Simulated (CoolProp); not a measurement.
The fluid at 418.37 K and 6.54 MPa is throttled through a valve to 2.92 MPa with no heat exchange. The same conditions are run with several fluids, on thermodynamics alone (safety and materials aside).

Values from CoolProp's reference Helmholtz-energy equation of state of each fluid (ethane: Bücker 2006; CH3F (R41): Lemmon 2006; R410A: Lemmon 2003; dry air: Lemmon 2000; R1123: Akasaka 2020). Blends and air are pseudo-pure fits.

**Question.** Rank ethane, CH3F (R41), R410A, dry air, R1123 by temperature change (K), highest first.

**Answer.** dry air (-2.9), ethane (-17.5), R1123 (-21.5), CH3F (R41) (-25.0), R410A (-26.6)

| fluid | final density (kg/m³) |
|---|---|
| ethane | 28.8 |
| CH3F (R41) | 33.6 |
| R410A | 76.3 |
| dry air | 24.3 |
| R1123 | 83.0 |
